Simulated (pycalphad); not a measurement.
Effect of V content in Si-V-Ti

Source of the numbers: pycalphad with the COST 507 light-alloy database (1999); pressure 1 atm. These are 1990s assessments: newer ones move some temperatures and phases. Not assessed as a whole: an extrapolation from subsystems, which can miss ternary compounds. Amounts are mole fractions of atoms. Diffusion is slow at the low end, where real alloys seldom reach equilibrium.

```
alloy                    liquidus (°C)  first solid  solidus (°C)                      phases at 477 °C
-----------------------  -------------  -----------  ------------  ------------------------------------
Si-6.85V-78.9Ti (at.%)            1431       SI3TI5          1337  SITI3 0.56, HCP_A3 0.32, BCC_A2 0.12
Si-10.28V-78.9Ti (at.%)              ?       BCC_A2             ?                                     ?
Si-13.7V-78.9Ti (at.%)            1467       BCC_A2          1340  HCP_A3 0.48, SITI3 0.29, BCC_A2 0.24
```

### Question
Fill in the missing entries.

### Answer

- Si-10.28V-78.9Ti (at.%), liquidus (°C): 1377
- Si-10.28V-78.9Ti (at.%), solidus (°C): 1338
- Si-10.28V-78.9Ti (at.%), phases at 477 °C: SITI3 0.42, HCP_A3 0.40, BCC_A2 0.18

Database names, with the compositions (at.%) that they take in these runs: SI3TI5: Ti 63 Si 36; SITI3: Ti 75 Si 25. BCC_A2 is bcc; HCP_A3 is hcp.
